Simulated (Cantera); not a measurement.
Feed: 1 mol CH4, 0.21 mol CO2, 0.45 mol N2, 25 mol H2, at 0.500 bar.

Cantera equilibrium calculation (NASA polynomials, part measured and part estimated; ideal gas, pure solids and liquids). Candidate condensed phases: C, C6H6, C7H8, C8H18, H2O; 136 gas species. Kinetics and transport are ignored.

x: gas mole fraction; n: condensed amount in mol.

| T (K) | x H2 | x N2 | x CO | x H | x HCN | n C(graphite) |
|---|---|---|---|---|---|---|
| 1698 | 0.968 | 0.0159 | 0.0151 | 0.000201 | [?] | 0.759 |
| 1748 | 0.968 | 0.0158 | 0.0151 | 0.000318 | [?] | 0.755 |
| 1798 | 0.967 | 0.0158 | 0.0151 | 0.000490 | [?] | 0.749 |
| 1848 | 0.967 | 0.0157 | 0.0151 | 0.000737 | [?] | 0.740 |
| 1898 | 0.966 | 0.0155 | 0.0151 | 0.00109 | [?] | 0.728 |
| 1948 | 0.966 | 0.0154 | 0.0151 | 0.00157 | [?] | 0.712 |
| 1998 | 0.965 | 0.0152 | 0.0151 | 0.00223 | [?] | 0.691 |
| 2048 | 0.963 | 0.0150 | 0.0150 | 0.00311 | [?] | 0.665 |

Problem. Complete the blanks.

Solution. 
- 1698, x HCN: 0.000450
- 1748, x HCN: 0.000586
- 1798, x HCN: 0.000751
- 1848, x HCN: 0.000949
- 1898, x HCN: 0.00118
- 1948, x HCN: 0.00146
- 1998, x HCN: 0.00177
- 2048, x HCN: 0.00213
